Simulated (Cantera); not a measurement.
A Cantera script and what it prints.

```python
import numpy as np
import cantera as ct

gas_names = """
    TiOCL2
""".split()
cond_names = """
    TiCL2(s) TiO2(ru) TiO2(L) Ti3O5(a) Ti3O5(b) Ti3O5(L)
""".split()


# ... load() reads the species with a 1 bar reference pressure and builds the phases ...
species = {s.name: s for s in load("nasa_gas.yaml", gas_names) + load("nasa_condensed.yaml", cond_names)}
# Each term lists the table entries of one substance; the one whose range holds T is used.
reactions = {
    'TiCl2 + 3 TiO2 = TiOCl2(g) + Ti3O5':
        [(-1, ['TiCL2(s)']), (-3, ['TiO2(ru)', 'TiO2(L)']), (1, ['TiOCL2']), (1, ['Ti3O5(a)', 'Ti3O5(b)', 'Ti3O5(L)'])],
}


def pick(names, T):
    return next(species[n] for n in names if species[n].thermo.min_temp <= T <= species[n].thermo.max_temp)


results = []
for label, terms in reactions.items():
    print(label)
    print("     T/K   dH/kJ  dS/(J/K)   dG/kJ   log10 K")
    for T in [575, 650, 725, 800, 875, 950, 1025, 1100, 1175, 1250]:
        used = [(nu, pick(names, T)) for nu, names in terms]
        dH = sum(nu * s.thermo.h(T) for nu, s in used) / 1e6
        dS = sum(nu * s.thermo.s(T) for nu, s in used) / 1e3
        dG = dH - T * dS / 1e3
        logK = -dG * 1e6 / (ct.gas_constant * T * np.log(10))
        results.append((label, T, dH, dS, dG, logK, [s.name for _, s in used]))
        print(f"{T:8g} {dH:8.1f} {dS:8.1f} {dG:8.1f} {logK:8.2f}")
```

It prints:

```
TiCl2 + 3 TiO2 = TiOCl2(g) + Ti3O5
     T/K   dH/kJ  dS/(J/K)   dG/kJ   log10 K
     575    355.5    235.6    220.0   -19.99
     650    354.0    233.2    202.5   -16.27
     725    352.4    230.9    185.1   -13.33
     800    350.8    228.8    167.8   -10.96
     875    349.3    226.9    150.7    -9.00
     950    347.7    225.2    133.8    -7.36
    1025    346.2    223.7    116.9    -5.96
    1100    344.8    222.4    100.2    -4.76
    1175    343.5    221.2     83.6    -3.72
    1250    342.3    220.2     67.0    -2.80
```

Cantera with NASA thermochemical tables; ideal gases at 1 bar, condensed phases pure. Condensed species are held in their standard states even where they would react or evaporate.
